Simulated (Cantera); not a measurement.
Standard-state values (1 bar) from the NASA 1993 polynomials, evaluated with Cantera. Values are per mole of reaction as written; species without (g) are pure solids or liquids, kept so even where they would boil at 1 bar. NbO: taken at fixed stoichiometry.

NbO2(g) ⇌ O(g) + NbO

```json
[
 {"T (K)": "1725", "ΔH° (kJ)": "?", "ΔS° (J/K)": "?", "ΔG° (kJ)": "?", "log10 K": "?", "condensed phases": "NbO(s)"},
 {"T (K)": "1875", "ΔH° (kJ)": "58.4", "ΔS° (J/K)": "-33.2", "ΔG° (kJ)": "120.6", "log10 K": "-3.36", "condensed phases": "NbO(s)"},
 {"T (K)": "2025", "ΔH° (kJ)": "61.9", "ΔS° (J/K)": "-31.4", "ΔG° (kJ)": "125.4", "log10 K": "-3.23", "condensed phases": "NbO(s)"},
 {"T (K)": "2175", "ΔH° (kJ)": "65.6", "ΔS° (J/K)": "-29.6", "ΔG° (kJ)": "130.0", "log10 K": "-3.12", "condensed phases": "NbO(s)"},
 {"T (K)": "2325", "ΔH° (kJ)": "?", "ΔS° (J/K)": "?", "ΔG° (kJ)": "?", "log10 K": "?", "condensed phases": "NbO(l)"}
]
```

What belongs in the gaps?


- 1725, ΔH° (kJ): 55.0
- 1725, ΔS° (J/K): -35.0
- 1725, ΔG° (kJ): 115.4
- 1725, log10 K: -3.50
- 2325, ΔH° (kJ): 154.8
- 2325, ΔS° (J/K): 10.7
- 2325, ΔG° (kJ): 129.8
- 2325, log10 K: -2.92
